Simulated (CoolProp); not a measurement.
The fluid at 314.15 K and 0.366 MPa expands adiabatically to 0.0426 MPa with isentropic efficiency 0.8. The same conditions are run with several fluids, on thermodynamics alone (safety and materials aside).

The numbers come from the reference Helmholtz-energy equation of state of each fluid (R1234yf: Lemmon 2022; chlorine: Thol 2021; R1234ze(E): Thol 2016; hydrogen sulfide: Lemmon 2006; R152A: Outcalt 1996) in CoolProp.

```tsv
fluid	work (kJ/kg)	final temperature (K)	final phase	final density (kg/m³)
R1234yf	34.6	269.6	gas	2.20
chlorine	48.8	221.2	two-phase, vapour fraction 0.971	1.72
R1234ze(E)	34.4	268.5	gas	2.21
hydrogen sulfide	101	208.6	gas	0.846
R152A	56.7	249.0	gas	1.38
```
